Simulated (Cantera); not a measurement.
## Premixed flame

A freely propagating, adiabatic, planar premixed flame of 8.62 % CH4, 2.16 % H2, 21.8 % O2, 58.9 % N2, 8.53 % H2O, equivalence ratio 0.84, unburnt at 323 K and 1.00 atm; mixture-averaged transport, grid criteria slope 0.08 and curve 0.16, no radiation.

Cantera simulation using GRI-Mech 3.0 (53 species, 325 reactions); the numbers are that mechanism's predictions, not measurements. Burning velocities carry a grid error of a few per cent, more on coarse grids.

```
z (mm)   T (K)  u (m/s)     x CH4     x H2    x O2   x H2O2    x CH2O    x C2H
-------  -----  -------  --------  -------  ------  -------  --------  -------
-1.12      323    0.531    0.0862   0.0215   0.218    <1e-8     <1e-8    <1e-8
-0.746     324    0.532    0.0862   0.0214   0.218  1.48e-7   2.66e-7    <1e-8
-0.560     328    0.539    0.0859   0.0213   0.218  8.52e-7   1.99e-6    <1e-8
-0.373     374    0.615    0.0835   0.0209   0.215  9.09e-6   4.16e-5    <1e-8
-0.187     799     1.33    0.0612   0.0204   0.183  4.15e-5  0.000704    <1e-8
-0.0933   1244     2.08    0.0348   0.0200   0.141  2.57e-5   0.00106    <1e-8
0         1652     2.78   0.00861   0.0178  0.0911  2.09e-6  0.000677  3.79e-8
0.0933    1827     3.06  0.000611   0.0130  0.0621  7.89e-7  0.000102  3.15e-8
0.187     1891     3.16   2.21e-5   0.0107  0.0523  6.34e-7   4.72e-6    <1e-8
0.373     1968     3.26   4.09e-8  0.00935  0.0464  4.87e-7   1.04e-8    <1e-8
0.746     2056     3.39     <1e-8  0.00729  0.0424  3.45e-7     <1e-8    <1e-8
1.49      2134     3.50     <1e-8  0.00473  0.0395  2.46e-7     <1e-8    <1e-8
2.98      2186     3.57     <1e-8  0.00286  0.0376  2.00e-7     <1e-8    <1e-8
```
x: mole fraction of selected species; z is measured from the peak of heat release.

```yaml
laminar_burning_velocity: 53.0 cm/s
thermal_thickness: 0.373 mm
peak x(H2O2): 4.17e-5
peak x(CH2O): 0.00106
peak x(C2H): 6.20e-8
grid_points: 143
```
